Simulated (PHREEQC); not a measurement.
Predominance of Ag at 40 °C: total Ag 1e-06 mol/kgw, F 0.00091, C(4) 0.00018, in an inert sodium salt; pH is set by adding NaOH or an inert acid, and the ionic strength runs from 0.10 to 0.56 mol/kgw over the map. No CO2 enters from the air. The second axis is pe, inside the stability field of water, with full redox equilibrium; C(-4) is shut off. The run lets Ag2O, Ag2CO3, AgMetal precipitate or redissolve, and no other solid.  Each point names the form that holds most of the Ag.

Model: ion-association model, wateq4f.dat, run in PHREEQC.

Question: Which form predominates at each of these points? (1) pH 6, pe 11 (Eh 0.68 V); (2) pH 6, pe -1 (Eh -0.06 V); (3) pH 13, pe -10 (Eh -0.62 V); (4) pH 7, pe 9.5 (Eh 0.59 V).

Answer: (1) Ag+; (2) AgMetal (solid); (3) AgMetal (solid); (4) Ag+.

Phases and species missing from the database can't appear, and slow reactions may keep a real system off this map. Constants without temperature data keep their 25 °C values here.
